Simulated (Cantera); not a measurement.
# (CH₃)₂SiCl₂ + C₃H₈ + H₂ (silicon carbide growth)

Charge: 1 mol (CH₃)₂SiCl₂, 0.0051 mol C₃H₈, 270 mol H₂.

Method: chemical equilibrium by Gibbs-energy minimisation in Cantera with the NASA 1993 tables (ideal gas, pure condensed phases). Candidate condensed phases: C, C₆H₆, C₇H₈, C₈H₁₈, Si, SiC; 109 gas species. The feed counts by its element totals alone. The tables' values for SiCl₃ are old estimates. The numbers say what is thermodynamically allowed, not how fast it happens.

Map the stable condensed phases over T = 1225, 1325, 1425, 1525, 1625, 1725, 1825, 1925, 2025, 2125, 2225, 2325, 2425, 2525 K and P in Pa = 100, 220, 460, 1000, 2200, 4600, 10000, 22000, 46000, 100000.


```
T in K \ P in Pa
            100    220    460   1000   2200   4600  10000  22000  46000 100000
   2525       A      A      A      A      A      A      A      A      A      A
   2425       A      A      A      A      A      A      A      A      B      B
   2325       A      A      A      A      A      A      B      B      B      B
   2225       C      C      C      C      D      B      B      B      B      B
   2125       C      C      C      D      D      D      D      D      D      D
   2025       C      D      D      D      D      D      D      D      D      D
   1925       D      D      D      D      D      D      D      D      D      D
   1825       D      D      D      D      D      D      D      D      D      D
   1725       D      D      D      D      D      D      D      D      D      D
   1625       D      D      D      D      D      D      D      D      D      D
   1525       D      D      D      D      D      D      D      D      D      D
   1425       D      D      D      D      D      D      D      D      D      D
   1325       D      D      D      D      D      D      D      D      D      B
   1225       D      D      D      D      D      D      D      D      B      B
```
A: gas only; B: SiC; C: C; D: C + SiC.
